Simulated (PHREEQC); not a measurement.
Predominance of Al at 25 °C: total Al 0.002 mol/kgw, C(4) 0.0021, in an inert sodium salt; pH is set by adding NaOH or an inert acid, and the ionic strength runs from 0.022 to 0.60 mol/kgw over the map. No CO2 enters from the air. The second axis is log10 of total S(6) in mol/kgw; Al is present as Al, under 0.21 atm of O2. Only these solids could form: Gibbsite, Basaluminite.  Each point names the form that holds most of the Al.

Equilibrium calculation in PHREEQC: ion-association model, wateq4f.dat.

```
log total S(6) | pH from 1 to 13 in steps of 1
  -0.9 | 4  4  4  4  1  1  1  1  1  1  1  3  3
 -1.23 | 4  4  4  4  1  1  1  1  1  1  1  3  3
 -1.57 | 2  4  4  4  1  1  1  1  1  1  1  3  3
  -1.9 | 2  4  4  4  1  1  1  1  1  1  1  3  3
 -2.23 | 2  4  4  4  1  1  1  1  1  1  1  3  3
 -2.57 | 2  2  2  1  1  1  1  1  1  1  1  3  3
  -2.9 | 2  2  2  1  1  1  1  1  1  1  1  3  3
 -3.23 | 2  2  2  1  1  1  1  1  1  1  1  3  3
 -3.57 | 2  2  2  1  1  1  1  1  1  1  1  3  3
  -3.9 | 2  2  2  1  1  1  1  1  1  1  1  3  3
 -4.23 | 2  2  2  1  1  1  1  1  1  1  1  3  3
 -4.57 | 2  2  2  1  1  1  1  1  1  1  1  3  3
  -4.9 | 2  2  2  1  1  1  1  1  1  1  1  3  3
```

Key: 1 = Gibbsite (solid), 2 = Al+3, 3 = Al(OH)4-, 4 = AlSO4+.

Phases and species missing from the database can't appear, and slow reactions may keep a real system off this map.
